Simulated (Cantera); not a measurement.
Cantera with NASA thermochemical tables; ideal gases at 1 bar, condensed phases pure. Values are per mole of reaction as written; species without (g) are pure solids or liquids, kept so even where they would boil at 1 bar.

2 NO(g) + 2 NbO₂(g) → N₂O(g) + Nb₂O₅

| T (K) | ΔH° (kJ) | ΔS° (J/K) | ΔG° (kJ) | log10 K |
|---|---|---|---|---|
| 300 | [?] | [?] | [?] | [?] |
| 1000 | -1571.0 | -562.3 | -1008.6 | 52.69 |
| 1075 | -1567.1 | -558.6 | -966.6 | 46.97 |
| 1150 | -1563.1 | -555.0 | -924.9 | 42.01 |
| 1225 | -1559.1 | -551.7 | -883.4 | 37.67 |
| 1300 | -1555.1 | -548.4 | -842.1 | 33.84 |
| 1375 | -1551.0 | -545.4 | -801.1 | 30.43 |
| 1450 | [?] | [?] | [?] | [?] |
| 1525 | -1542.7 | -539.7 | -719.7 | 24.65 |
| 1600 | -1538.6 | -537.0 | -679.3 | 22.18 |

Task: Some entries are withheld; supply them.

Result: 
- 300, ΔH° (kJ): -1600.4
- 300, ΔS° (J/K): -609.8
- 300, ΔG° (kJ): -1417.5
- 300, log10 K: 246.81
- 1450, ΔH° (kJ): -1546.9
- 1450, ΔS° (J/K): -542.5
- 1450, ΔG° (kJ): -760.3
- 1450, log10 K: 27.39
